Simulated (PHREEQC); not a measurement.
Dissolve 0.18 mol NaH2PO4 and 0.0061 mol NaAsO2 per kg of water at 25 °C. Closed to the air; pH follows from the charge balance.

Model: ion-association model, wateq4f.dat, run in PHREEQC.

This is a speciation only: nothing precipitates in the calculation.

### Question
What pH, activity of water, ionic strength does the model give?

### Answer
pH 5.32; activity of water 0.994; ionic strength 0.191 mol/kgw.

### Question
In which forms is P present?

### Answer
H2PO4- 97 %, HPO4-2 3.1 % of the P.

Complexes and solids missing from the database can't appear. H3PO4, which wateq4f.dat lacks, is added to it with the constant of phreeqc.dat.
